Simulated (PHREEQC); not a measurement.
Consider water at 90 °C with 0.0027 mol H2S, 0.00064 mol NaHCO3 and 4.6e-05 mol NaAsO2 per kg of water. Closed to the air; pH follows from the charge balance.

The numbers come from PHREEQC with the ion-association model, wateq4f.dat.

Precipitation was switched off in this run.

### Question
What pH, ionic strength does the model give?

### Answer
pH 5.87; ionic strength 0.000687 mol/kgw.

### Question
In which forms is C present?

### Answer
CO2 76 %, HCO3- 24 % of the C.

Constants without temperature data keep their 25 °C values here. The polysulfide entries of wateq4f.dat were taken out for this run.
